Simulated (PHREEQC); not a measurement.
PHREEQC input (ion-association model, wateq4f.dat):

```
SOLUTION 1
  temp 45
  units mol/kgw
  pH 7 charge
  F 0.092
  N(-3) 0.041
  Si 0.005
  S(6) 0.0055
END
```

Output (species under 1e-10 mol/kgw left out):

```
Initial solution 1.

-----------------------------Solution composition------------------------------

	Elements           Molality       Moles

	F                 9.200e-02   9.200e-02
	N(-3)             4.100e-02   4.100e-02
	S(6)              5.500e-03   5.500e-03
	Si                5.000e-03   5.000e-03

----------------------------Description of solution----------------------------

                                       pH  =   2.975      Charge balance
                                       pe  =   4.000
                        Activity of water  =   0.998
                 Ionic strength (mol/kgw)  =   5.046e-02
                       Mass of water (kg)  =   1.000e+00
                 Total alkalinity (eq/kg)  =  -6.200e-02
                       Temperature (°C)  =  45.00
                  Electrical balance (eq)  =  -1.908e-14
 Percent error, 100*(Cat-|An|)/(Cat+|An|)  =  -0.00
                               Iterations  =  14
                                  Total H  = 1.112184e+02
                                  Total O  = 5.552822e+01

----------------------------Distribution of species----------------------------

                                               Log       Log       Log    mole V
   Species          Molality    Activity  Molality  Activity     Gamma  cm³/mol

   H+              1.248e-03   1.060e-03    -2.904    -2.975    -0.071      0.00
   H2O             5.551e+01   9.981e-01     1.744    -0.001     0.000     18.19
F             9.200e-02
   HF              3.458e-02   3.498e-02    -1.461    -1.456     0.005     (0)
   F-              1.881e-02   1.514e-02    -1.726    -1.820    -0.094     (0)
   SiF6-2          5.000e-03   2.252e-03    -2.301    -2.647    -0.346     (0)
   HF2-            2.815e-03   2.265e-03    -2.551    -2.645    -0.094     (0)
   H2F2            1.492e-03   1.509e-03    -2.826    -2.821     0.005     (0)
N(-3)         4.100e-02
   NH4+            4.004e-02   3.262e-02    -1.397    -1.487    -0.089     (0)
   NH4SO4-         9.577e-04   7.846e-04    -3.019    -3.105    -0.087     (0)
   NH3             6.568e-08   6.568e-08    -7.183    -7.183     0.000     (0)
S(6)          5.500e-03
   SO4-2           4.165e-03   1.867e-03    -2.380    -2.729    -0.348     (0)
   NH4SO4-         9.577e-04   7.846e-04    -3.019    -3.105    -0.087     (0)
   HSO4-           3.774e-04   3.074e-04    -3.423    -3.512    -0.089     (0)
Si            5.000e-03
   SiF6-2          5.000e-03   2.252e-03    -2.301    -2.647    -0.346     (0)
   H4SiO4          5.392e-10   5.455e-10    -9.268    -9.263     0.005     (0)

------------------------------Saturation indices-------------------------------

  Phase               SI** log IAP   log K(318 K,   1 atm)

  Chalcedony       -5.93     -9.26   -3.33  SiO2
  Cristobalite     -5.93     -9.26   -3.33  SiO2
  H2(g)           -13.95    -17.18   -3.23  H2
  H2O(g)           -1.03     -0.00    1.03  H2O
  NH3(g)           -8.58     -7.18    1.39  NH3
  O2(g)           -48.96    -51.97   -3.01  O2
  Quartz           -5.56     -9.26   -3.70  SiO2
  Silicagel        -6.45     -9.26   -2.81  SiO2
  SiO2(a)          -6.70     -9.26   -2.56  SiO2

**For a gas, SI = log10(fugacity). Fugacity = pressure * phi / 1 atm.
  For ideal gases, phi = 1.
```

Precipitation was switched off in this run. Complexes and solids missing from the database can't appear. Constants without temperature data keep their 25 °C values here. SiF6-2 is the database's only silicon fluoride. Rows of some solids may be left out of the saturation table. The pe isn't typed and stays at its default of 4, so the indices of metals, sulfur and redox gases mean little. Solids whose constants lack an enthalpy keep their 25 °C log K in the table.
